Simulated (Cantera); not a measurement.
# Reactions in the system Cr-N-O

Cantera with NASA thermochemical tables; ideal gases at 1 bar, condensed phases pure. Values are per mole of reaction as written; species without (g) are pure solids or liquids, kept so even where they would boil at 1 bar.

N2O(g) + Cr2O3 = 2 CrN + 2 O2(g)

```csv
T (K),ΔH° (kJ),ΔS° (J/K),ΔG° (kJ),log10 K
300,818.9,184.9,763.4,-132.92
623,818.8,185.0,703.6,-58.99
823,817.7,183.5,666.7,-42.31
1023,816.5,182.1,630.2,-32.18
1223,815.2,181.0,593.8,-25.36
1423,814.0,180.1,557.7,-20.47
1623,812.8,179.3,521.8,-16.79
1823,811.8,178.7,486.0,-13.93
```

8 Cr + 3 N2O(g) = Cr2O3 + 6 CrN

| T (K) | ΔH° (kJ) | ΔS° (J/K) | ΔG° (kJ) | log10 K |
|---|---|---|---|---|
| 300 | -2083.4 | -545.1 | -1919.9 | 334.27 |
| 623 | -2059.6 | -488.3 | -1755.4 | 147.18 |
| 823 | -2050.3 | -475.2 | -1659.2 | 105.31 |
| 1023 | -2044.0 | -468.3 | -1565.0 | 79.91 |
| 1223 | -2041.7 | -466.1 | -1471.6 | 62.85 |
| 1423 | -2044.2 | -468.0 | -1378.2 | 50.59 |
| 1623 | -2052.0 | -473.1 | -1284.2 | 41.33 |
| 1823 | -2065.3 | -480.8 | -1188.8 | 34.06 |

2 N2O(g) + 4 CrO3(g) = 4 CrN + 7 O2(g)

```
T (K)  ΔH° (kJ)  ΔS° (J/K)  ΔG° (kJ)  log10 K
-----  --------  ---------  --------  -------
300       539.3       80.7     515.1   -89.69
623       558.6      127.4     479.2   -40.18
823       565.2      136.7     452.8   -28.73
1023      571.4      143.3     424.7   -21.69
1223      577.7      149.0     395.5   -16.89
1423      584.8      154.3     365.1   -13.40
1623      592.6      159.5     333.8   -10.74
1823      601.6      164.7     301.3    -8.63
```
